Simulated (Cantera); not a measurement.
Cantera run:

```python
import numpy as np
import cantera as ct

gas_names = """
    C CCL CCL2 CCL3 CCL4 CH CHCL CHCL3 CH2 CH2CL2 CH3 CH3CL CH4 C2 C2CL2 C2CL4 C2CL6 C2H C2HCL
    C2H2,acetylene C2H2,vinylidene C2H3,vinyl C2H4 C2H5 C2H6 C3 C3H3,propargyl C3H4,allene C3H4,propyne
    C3H4,cyclo- C3H5,allyl C3H6,propylene C3H6,cyclo- C3H7,n-propyl C3H7,i-propyl C3H8 C4 C4H2
    C4H4,1,3-cyclo- C4H6,butadiene C4H6,2-butyne C4H6,cyclo- C4H8,1-butene C4H8,cis2-buten
    C4H8,tr2-butene C4H8,isobutene C4H8,cyclo- C4H9,n-butyl C4H9,i-butyl C4H9,s-butyl C4H9,t-butyl
    C4H10,isobutane C4H10,n-butane C5 C5H6,1,3cyclo- C5H8,cyclo- C5H10,1-pentene C5H10,cyclo-
    C5H11,pentyl C5H11,t-pentyl C5H12,n-pentane C5H12,i-pentane CH3C(CH3)2CH3 C6H2 C6H5,phenyl C6H6
    C6H10,cyclo- C6H12,1-hexene C6H12,cyclo- C6H13,n-hexyl C7H7,benzyl C7H8 C7H14,1-heptene
    C7H15,n-heptyl C7H16,n-heptane C8H8,styrene C8H10,ethylbenz C8H16,1-octene C8H17,n-octyl
    C8H18,isooctane C8H18,n-octane C9H19,n-nonyl C10H8,naphthale C10H21,n-decyl C12H9,o-bipheny
    C12H10,bipheny CL CL2 H HCL H2
""".split()
cond_names = """
    C(gr) C6H6(L) C7H8(L) C8H18(L),n-octa
""".split()


def load(file, names, dense=False):
    # The tables refer to 1 bar. Condensed volumes are neglected.
    table = {s.name: s for s in ct.Species.list_from_file(file)}
    out = []
    for n in names:
        d = dict(table[n].input_data)
        d["thermo"] = dict(d["thermo"], **{"reference-pressure": 1e5})
        if dense:
            d["equation-of-state"] = {"model": "constant-volume", "density": "1e6 g/cm^3"}
        out.append(ct.Species.from_dict(d))
    return out


gas = ct.Solution(thermo="ideal-gas", species=load("nasa_gas.yaml", gas_names))
cond = {s.name: ct.Solution(thermo="fixed-stoichiometry", species=[s], name=s.name)
        for s in load("nasa_condensed.yaml", cond_names, dense=True)}
atoms = {
    'CH3Cl': {'C': 1, 'H': 3, 'CL': 1},
}
top_T = {'C(gr)': 4500}  # K; cautious upper limits of use, not melting points


def equilibrate(T, P, feed):
    n = {}
    for name, mol in feed.items():
        for a, k in atoms[name].items():
            n[a] = n.get(a, 0.0) + k * mol
    gas.TPX = T, P, n
    mass = sum(n.values()) * gas.mean_molecular_weight
    gas.equilibrate("TP")
    valid = [c for c in cond.values() if c.min_temp <= T <= top_T.get(c.name, c.max_temp)]
    mix = ct.Mixture([(gas, mass / gas.mean_molecular_weight)] + [(c, 0.0) for c in valid])
    mix.T, mix.P = T, P
    mix.equilibrate("TP", solver="vcs", rtol=1e-11, max_steps=5000)
    return mix


results = []
feed = {'CH3Cl': 1}  # mol
T = 3175  # K
P = 1333.22  # Pa
mix = equilibrate(T, P, feed)
results.append((T, P, feed, dict(zip(mix.species_names, mix.species_moles))))
print(gas.report(threshold=1e-06))
for i in range(1, mix.n_phases):
    print(f"{mix.phase(i).name:16s} {mix.phase_moles(i):12.5e} mol")
```

Output:

```
       temperature   3175 K
          pressure   1333.2 Pa
           density   0.00064848 kg/m^3
  mean mol. weight   12.84 kg/kmol
   phase of matter   gas

                          1 kg             1 kmol
                     ---------------   ---------------
          enthalpy        2.3354e+07        2.9987e+08  J
   internal energy        2.1298e+07        2.7347e+08  J
           entropy             19091        2.4513e+05  J/K
    Gibbs function        -3.726e+07       -4.7842e+08  J
 heat capacity c_p            2017.7             25907  J/K
 heat capacity c_v            1370.1             17593  J/K

                      mass frac. Y      mole frac. X     chem. pot. / RT
                     ---------------   ---------------   ---------------
                 C          0.013328          0.014248           -4.0914
               CCL        9.6755e-05        2.6176e-05           -29.108
                CH        0.00014567        0.00014366           -18.141
               CH2        9.0482e-06        8.2826e-06           -32.191
                C2          0.016173         0.0086446           -8.1829
               C2H          0.014962         0.0076756           -22.232
             C2HCL        0.00028069        5.9591e-05           -47.249
    C2H2,acetylene         0.0080334         0.0039615           -36.282
   C2H2,vinylidene        3.7036e-05        1.8263e-05           -36.282
                C3           0.17946          0.063949           -12.274
                C4         0.0010108        0.00027014           -16.366
              C4H2          0.000392        0.00010055           -44.465
                C5         0.0054668         0.0011688           -20.457
              C6H2         1.569e-05        2.7194e-06           -52.648
                CL            0.6017           0.21794           -25.017
               CL2        2.1645e-05        3.9199e-06           -50.034
                 H          0.045557           0.58031            -14.05
               HCL           0.10308          0.036303           -39.066
                H2          0.010231          0.065164           -28.099
     [  +72 minor]        4.9552e-06        1.4261e-06

C(gr)             0.00000e+00 mol
```

Equilibrium computed with Cantera from the NASA thermochemical tables; the gas is ideal and each condensed phase is pure. The tables' values for CCl are old estimates; treat these amounts as uncertain.
